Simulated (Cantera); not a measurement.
A Cantera script and what it prints.

```python
import numpy as np
import cantera as ct

gas_names = """
    F F2 H HF H2 H2F2 H3F3 H4F4 H5F5 H6F6 H7F7 Sr SrF SrF2
""".split()
cond_names = """
    Sr(a) Sr(b) Sr(L) SrF2(s) SrF2(L)
""".split()


def load(file, names, dense=False):
    # The tables refer to 1 bar. Condensed volumes are neglected.
    table = {s.name: s for s in ct.Species.list_from_file(file)}
    out = []
    for n in names:
        d = dict(table[n].input_data)
        d["thermo"] = dict(d["thermo"], **{"reference-pressure": 1e5})
        if dense:
            d["equation-of-state"] = {"model": "constant-volume", "density": "1e6 g/cm^3"}
        out.append(ct.Species.from_dict(d))
    return out


gas = ct.Solution(thermo="ideal-gas", species=load("nasa_gas.yaml", gas_names))
cond = {s.name: ct.Solution(thermo="fixed-stoichiometry", species=[s], name=s.name)
        for s in load("nasa_condensed.yaml", cond_names, dense=True)}
atoms = {
    'SrF2': {'Sr': 1, 'F': 2},
    'HF': {'H': 1, 'F': 1},
    'H2': {'H': 2},
}
top_T = {}  # K; cautious upper limits of use, not melting points


def equilibrate(T, P, feed):
    n = {}
    for name, mol in feed.items():
        for a, k in atoms[name].items():
            n[a] = n.get(a, 0.0) + k * mol
    gas.TPX = T, P, n
    mass = sum(n.values()) * gas.mean_molecular_weight
    gas.equilibrate("TP")
    valid = [c for c in cond.values() if c.min_temp <= T <= top_T.get(c.name, c.max_temp)]
    mix = ct.Mixture([(gas, mass / gas.mean_molecular_weight)] + [(c, 0.0) for c in valid])
    mix.T, mix.P = T, P
    mix.equilibrate("TP", solver="vcs", rtol=1e-11, max_steps=5000)
    return mix


results = []
feed = {'SrF2': 1, 'HF': 0.039, 'H2': 2.1}  # mol
P = 1.7  # Pa
for T in [925, 1025, 1125, 1225, 1325, 1425, 1525]:
    mix = equilibrate(T, P, feed)
    results.append((T, P, feed, dict(zip(mix.species_names, mix.species_moles))))

top = {s: max(r[3][s] / sum(r[3][g] for g in gas_names) for r in results) for s in gas_names}
cols = sorted((s for s in top if top[s] > 1e-05), key=lambda s: -top[s])[:6]
seen = [c for c in cond_names if any(r[3].get(c, 0) > 1e-12 for r in results)]
print("log10 of partial pressures in bar; condensed amounts in mol")
print(f"{'T/K':>10s}" + "".join(f"{s[:9]:>10s}" for s in cols + seen))
for T, P, feed, n in results:
    ng = sum(n[g] for g in gas_names)
    print(f"{T:10.4g}" + "".join(f"{np.log10(max(n[s] / ng * P / 1e5, 1e-99)):10.3f}" for s in cols)
          + "".join(f"{n.get(c, 0):10.4g}" for c in seen))
```

Output:

```
log10 of partial pressures in bar; condensed amounts in mol
       T/K        H2      SrF2        HF       SrF         H        Sr   SrF2(s)
       925    -4.778   -15.020    -6.509   -19.294   -11.973   -23.958         1
      1025    -4.778   -12.614    -6.509   -15.811   -10.750   -19.455         1
      1125    -4.778   -10.649    -6.509   -12.962    -9.741   -15.768         1
      1225    -4.778    -9.017    -6.509   -10.593    -8.895   -12.698    0.9999
      1325    -4.778    -7.648    -6.506    -8.602    -8.176   -10.116    0.9968
      1425    -4.792    -6.488    -6.389    -7.030    -7.562    -8.156    0.9448
      1525    -4.930    -5.498    -5.943    -6.091    -7.091    -7.290    0.3065
```

Cantera equilibrium calculation (NASA polynomials, part measured and part estimated; ideal gas, pure solids and liquids).
